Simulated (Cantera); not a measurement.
**Adiabatic ignition**

An adiabatic, constant-volume homogeneous reactor starts with CH₄ : H₂ : O₂ : N₂ = 1 : 0.12 : 5.57 : 20.9 (molar parts), at 1800 K and 1.01 bar.

Model: GRI-Mech 3.0 (53 species, 325 reactions), integrated in Cantera.

```
t (s)     T (K)  P (bar)   x CH₄     x H₂   x O₂      x O   x CH₂CO     x OH   x H₂O₂
--------  -----  -------  ------  -------  -----  -------  --------  -------  -------
2.00e-6    1800     1.01  0.0362  0.00435  0.202  5.75e-7    <1e-12  1.05e-6  7.70e-9
7.43e-6    1800     1.01  0.0362  0.00435  0.202  1.06e-6  2.20e-12  2.18e-6  3.84e-8
2.76e-5    1800     1.01  0.0359  0.00435  0.202  4.42e-6   4.82e-9  1.01e-5  1.82e-7
0.000102   2353     1.36  <1e-12  0.00368  0.121   0.0177    <1e-12   0.0164  1.44e-7
0.000381   2599     1.48  <1e-12  0.00163  0.122  0.00725    <1e-12   0.0132  2.39e-7
0.00141    2600     1.48  <1e-12  0.00153  0.121  0.00671    <1e-12   0.0127  2.47e-7
0.00525    2586     1.47  <1e-12  0.00147  0.117  0.00619    <1e-12   0.0122  2.37e-7
0.0195     2576     1.46  <1e-12  0.00143  0.114  0.00586    <1e-12   0.0118  2.31e-7
0.0725     2576     1.46  <1e-12  0.00143  0.114  0.00585    <1e-12   0.0118  2.30e-7
0.269      2576     1.46  <1e-12  0.00143  0.114  0.00585    <1e-12   0.0118  2.30e-7
1.00       2576     1.46  <1e-12  0.00143  0.114  0.00585    <1e-12   0.0118  2.30e-7
```
x: mole fraction; the columns are a selection and need not sum to one.

| Item | Value |
|---|---|
| time of steepest temperature rise | 83.6 µs |
| temperature at 1.00 s | 2576 K |
| equilibrium temperature | 2576 K |
| x(CH₄) at 1.00 s | <1e-12 (gas-phase equilibrium <1e-12) |
| x(H₂) at 1.00 s | 0.00143 (gas-phase equilibrium 0.00143) |
| x(O₂) at 1.00 s | 0.114 (gas-phase equilibrium 0.114) |
